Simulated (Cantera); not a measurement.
**Counterflow diffusion flame**

A counterflow diffusion flame at 0.420 bar, nozzles 20 mm apart: fuel side C2H6 = 1 (molar parts) at 300 K, oxidiser side O2 : N2 = 0.26 : 0.74 (molar parts) at 300 K, fuel mass flux 1.1 times the oxidiser's; mixture-averaged transport, no radiation.

Computed with Cantera and GRI-Mech 3.0 (53 species, 325 reactions). GRI-Mech 3.0 has no aromatics or soot, which form on the fuel side of real flames. The maximum strain rate includes the flame's own expansion and is several times the mean.

```
oxidiser flux (kg/m²/s)  max strain (1/s)  mean strain (1/s)  T max (K)  peak x OH  peak x H  peak x NO  peak x CO  peak x C2H2
-----------------------  ----------------  -----------------  ---------  ---------  --------  ---------  ---------  -----------
0.1                                   194               21.1       2104     0.0117   0.00857   0.000282     0.0894       0.0450
0.16                                  282               33.7       2076     0.0113   0.00906   0.000250     0.0878       0.0427
0.23                                  381               48.5       2056     0.0110   0.00941   0.000225     0.0867       0.0408
0.34                                  530               71.7       2035     0.0106   0.00973   0.000195     0.0857       0.0387
0.5                                   736                105       2009     0.0101   0.00991   0.000162     0.0850       0.0359
0.75                                 1040                158       1978    0.00939   0.00993   0.000125     0.0851       0.0323
1.1                                  1460                232       1944    0.00859   0.00970    8.98e-5     0.0862       0.0282
```
x: mole fraction; the columns are a selection and need not sum to one.
